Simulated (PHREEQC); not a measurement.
Part of a PHREEQC output (ion-association model, wateq4f.dat) (species under 1e-09 mol/kgw left out):

```
Initial solution 1.

-----------------------------Solution composition------------------------------

	Elements           Molality       Moles

	Cl                2.200e-01   2.200e-01
	F                 7.900e-03   7.900e-03
	K                 2.300e-03   2.300e-03
	Si                1.000e-04   1.000e-04

----------------------------Description of solution----------------------------

                                       pH  =   0.763      Charge balance
                                       pe  =   4.000
                        Activity of water  =   0.992
                 Ionic strength (mol/kgw)  =   2.202e-01
                       Mass of water (kg)  =   1.000e+00
                 Total alkalinity (eq/kg)  =  -2.256e-01
                       Temperature (°C)  =  30.00
                  Electrical balance (eq)  =  -1.621e-15
 Percent error, 100*(Cat-|An|)/(Cat+|An|)  =  -0.00
                               Iterations  =  20
                                  Total H  = 1.112380e+02
                                  Total O  = 5.550639e+01

----------------------------Distribution of species----------------------------

                                               Log       Log       Log    mole V
   Species          Molality    Activity  Molality  Activity     Gamma  cm³/mol

   H+              2.179e-01   1.727e-01    -0.662    -0.763    -0.101      0.00
   H2O             5.551e+01   9.924e-01     1.744    -0.003     0.000     18.09
Cl            2.200e-01
   Cl-             2.200e-01   1.545e-01    -0.658    -0.811    -0.153     (0)
F             7.900e-03
   HF              7.282e-03   7.660e-03    -2.138    -2.116     0.022     (0)
   H2F2            1.212e-04   1.275e-04    -3.917    -3.895     0.022     (0)
   SiF6-2          5.582e-05   1.592e-05    -4.253    -4.798    -0.545     (0)
   F-              3.875e-05   2.701e-05    -4.412    -4.568    -0.157     (0)
   HF2-            1.180e-06   8.228e-07    -5.928    -6.085    -0.157     (0)
K             2.300e-03
   K+              2.300e-03   1.616e-03    -2.638    -2.792    -0.153     (0)
Si            1.000e-04
   SiF6-2          5.582e-05   1.592e-05    -4.253    -4.798    -0.545     (0)
   H4SiO4          4.418e-05   4.647e-05    -4.355    -4.333     0.022     (0)

------------------------------Saturation indices-------------------------------

  Phase               SI** log IAP   log K(303 K,   1 atm)

  Chalcedony       -0.83     -4.33   -3.49  SiO2
  Cristobalite     -0.81     -4.33   -3.52  SiO2
  H2(g)            -9.53    -12.70   -3.17  H2
  H2O(g)           -1.39     -0.00    1.38  H2O
  O2(g)           -62.48    -65.41   -2.93  O2
  Quartz           -0.42     -4.33   -3.91  SiO2
  Silicagel        -1.36     -4.33   -2.96  SiO2
  SiO2(a)          -1.65     -4.33   -2.67  SiO2

**For a gas, SI = log10(fugacity). Fugacity = pressure * phi / 1 atm.
  For ideal gases, phi = 1.
```

### Question
What share of the F does its main species hold, and what mean charge does dissolved F carry?

### Answer
HF holds 92 % of the F; over all its species the charge per F is -0.02.

No solid was allowed to form. Complexes and solids missing from the database can't appear. SiF6-2 is the database's only silicon fluoride. Rows of some solids may be left out of the saturation table. The pe isn't typed and stays at its default of 4, so the indices of metals, sulfur and redox gases mean little.
